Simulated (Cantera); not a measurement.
A freely propagating, adiabatic, planar premixed flame of CH₃OH : O₂ : N₂ = 1 : 1.07 : 4.03 (molar parts), unburnt at 323 K and 760 Torr; multicomponent transport, grid criteria slope 0.08 and curve 0.16, no radiation.

Model: GRI-Mech 3.0 (53 species, 325 reactions), integrated in Cantera. GRI-Mech 3.0 was tuned for natural gas; its chemistry of methanol as a main component is partial and can be far from experiment. Burning velocities carry a grid error of a few per cent, more on coarse grids.

Question: Predict: laminar burning velocity; thermal thickness; peak x(CH₂CO); peak x(HO₂); peak x(H₂O₂).

Answer: 
- laminar burning velocity = 54.7 cm/s
- thermal thickness = 0.280 mm
- peak x(CH₂CO) = 1.57e-5
- peak x(HO₂) = 0.00281
- peak x(H₂O₂) = 0.00170
